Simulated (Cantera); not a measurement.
An isothermal, constant-pressure homogeneous reactor starts with 32.2 % CH₄, 67.5 % CO₂, 0.306 % N₂, at 1875 K and 3380 Torr.

Model: GRI-Mech 3.0 (53 species, 325 reactions), integrated in Cantera.

One state of this run: x CH₄ = 0.143; x CO₂ = 0.533; x CH₂CO = 3.62e-5; x HO₂ = 8.53e-12; x H₂O₂ = 6.35e-12; x C₂H₆ = 0.000605; x CH₂O = 5.34e-5. x: mole fraction; the columns are a selection and need not sum to one.

Task: Which value of t (s) does it belong to?
(A) 0.00309
(B) 0.000972
(C) 0.000306
(D) 1.00

Result: C, 0.000306
